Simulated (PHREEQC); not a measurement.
Predominance of As at 40 °C: total As 5e-06 mol/kgw, P 0.017, in an inert sodium salt; pH is set by adding NaOH or an inert acid, and the ionic strength runs from 0.052 to 0.58 mol/kgw over the map. No CO2 enters from the air. The second axis is pe, inside the stability field of water, with full redox equilibrium. The run lets Arsenolite, As_native precipitate or redissolve, and no other solid.  Each point names the form that holds most of the As.

Computed with PHREEQC (ion-association model, wateq4f.dat).

Question: Which form predominates at each of these points? (1) pH 5, pe -2 (Eh -0.12 V); (2) pH 1, pe 2 (Eh 0.12 V); (3) pH 8, pe 2 (Eh 0.12 V); (4) pH 1, pe 13 (Eh 0.81 V); (5) pH 4, pe 6 (Eh 0.37 V); (6) pH 13, pe -4 (Eh -0.25 V); (7) pH 12, pe -4 (Eh -0.25 V).

Answer: (1) H3AsO3 (aq); (2) H3AsO3 (aq); (3) HAsO4-2; (4) H3AsO4 (aq); (5) H2AsO4-; (6) AsO4-3; (7) AsO4-3.

Phases and species missing from the database can't appear, and slow reactions may keep a real system off this map. H3PO4, which wateq4f.dat lacks, is added to it with the constant of phreeqc.dat. Constants without temperature data keep their 25 °C values here.
